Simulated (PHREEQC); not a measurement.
0.1 mol of Chalcedony (SiO2) is brought to equilibrium with 1 kg of water holding 10 mmol/kgw NaCl, at 25 °C, the pH being set by adding NaOH or HCl. Oxygen is held at 0.21 atm. The system is closed to CO2. The run lets Chalcedony precipitate or redissolve, and no other solid.

Computed with PHREEQC (ion-association model, phreeqc.dat).

```csv
pH,dissolved Si (mol/kgw),H3SiO4- (mol/kgw)
4,0.000280,4.60e-10
4.75,0.000280,2.58e-9
5.12,0.000280,6.05e-9
5.88,0.000280,3.48e-8
6.25,0.000280,8.17e-8
7,0.000281,4.59e-7
7.75,0.000283,2.58e-6
8.12,0.000286,6.05e-6
8.88,0.000315,3.48e-5
9.25,0.000362,8.17e-5
10,0.000741,0.000460
```

Species that the database lacks are ignored.
